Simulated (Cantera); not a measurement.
Predominance diagram of Li at 1650 K against the partial pressures of O2 and Cl2 (log10, bar). Cantera with NASA thermochemical tables; ideal gases at 1 bar, condensed phases pure. Candidates: Li(l), LiCl(l), Li2O(s). Only these pure phases compete in this equilibrium. Not in the tables: the peroxide.

```
log p(Cl2) \ log p(O2)
        columns: -16, -14.8, -13.5, -12.3, -11.1, -9.8, -8.6, -7.4, -6.2, -4.9, -3.7, -2.5, -1.2, 0
      0  A A A A A A A A A A A A A A
   -2.2  A A A A A A A A A A A A A A
   -4.4  A A A A A A A A A A A A A A
   -6.5  A A A A A A A A A A A A A A
   -8.7  A A A A A A A A A A B B B B
  -10.9  A A A A A A A B B B B B B B
  -13.1  A A A B B B B B B B B B B B
  -15.3  B B B B B B B B B B B B B B
  -17.5  B B B B B B B B B B B B B B
  -19.6  B B B B B B B B B B B B B B
  -21.8  B B B B B B B B B B B B B B
    -24  B B B B B B B B B B B B B B
```

A: LiCl(l); B: Li2O(s).
